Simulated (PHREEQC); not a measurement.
Part of a PHREEQC output (ion-association model, phreeqc.dat) (species under 1e-09 mol/kgw left out):

```
Initial solution 1.

-----------------------------Solution composition------------------------------

	Elements           Molality       Moles

	Cl                2.700e-02   2.700e-02
	F                 4.054e-02   4.054e-02
	N(-3)             1.500e-02   1.500e-02
	Si                8.400e-04   8.400e-04

----------------------------Description of solution----------------------------

                                       pH  =   1.860      Charge balance
                                       pe  =   4.000
    Specific Conductance (µS/cm,  25°C)  = 7855
                        Density (g/cm³)  =   0.99790
                               Volume (L)  =   1.00418
                        Activity of water  =   0.998
                 Ionic strength (mol/kgw)  =   3.168e-02
                       Mass of water (kg)  =   1.000e+00
                 Total alkalinity (eq/kg)  =  -5.254e-02
                       Temperature (°C)  =  25.00
                  Electrical balance (eq)  =  -1.384e-12
 Percent error, 100*(Cat-|An|)/(Cat+|An|)  =  -0.00
                               Iterations  =  11
                                  Total H  = 1.111216e+02
                                  Total O  = 5.550622e+01

----------------------------Distribution of species----------------------------

                                               Log       Log       Log    mole V
   Species          Molality    Activity  Molality  Activity     Gamma  cm³/mol

   H+              1.584e-02   1.381e-02    -1.800    -1.860    -0.059      0.00
   H2O             5.551e+01   9.984e-01     1.744    -0.001     0.000     18.07
Cl            2.700e-02
   Cl-             2.700e-02   2.275e-02    -1.569    -1.643    -0.074     18.21
F             4.054e-02
   HF              3.310e-02   3.334e-02    -1.480    -1.477     0.003     12.50
   F-              1.915e-03   1.610e-03    -2.718    -2.793    -0.075     -1.18
   SiF6-2          8.400e-04   4.399e-04    -3.076    -3.357    -0.281     43.12
   HF2-            2.432e-04   2.059e-04    -3.614    -3.686    -0.072     22.20
N(-3)         1.500e-02
   NH4+            1.500e-02   1.250e-02    -1.824    -1.903    -0.079     18.08
Si            8.400e-04
   SiF6-2          8.400e-04   4.399e-04    -3.076    -3.357    -0.281     43.12

------------------------------Saturation indices-------------------------------

  Phase               SI** log IAP   log K(298 K,   1 atm)

  Chalcedony       -5.79     -9.34   -3.55  SiO2
  H2(g)           -11.77    -14.87   -3.10  H2
  H2O(g)           -1.50     -0.00    1.50  H2O
  NH3(g)          -11.08     -9.29    1.80  NH3
  O2(g)           -59.75    -62.64   -2.89  O2
  Quartz           -5.36     -9.34   -3.98  SiO2
  SiO2(a)          -6.63     -9.34   -2.71  SiO2

**For a gas, SI = log10(fugacity). Fugacity = pressure * phi / 1 atm.
  For ideal gases, phi = 1.
```

Task: What share of the F does its main species hold, and what mean charge does dissolved F carry?

Result: HF holds 82 % of the F; over all its species the charge per F is -0.09.

This is a speciation only: nothing precipitates in the calculation. SiF6-2 is the database's only silicon fluoride. Rows of some solids may be left out of the saturation table. The pe isn't typed and stays at its default of 4, so the indices of metals, sulfur and redox gases mean little. The printed conductance leaves out ions that have no diffusion coefficient in the database.
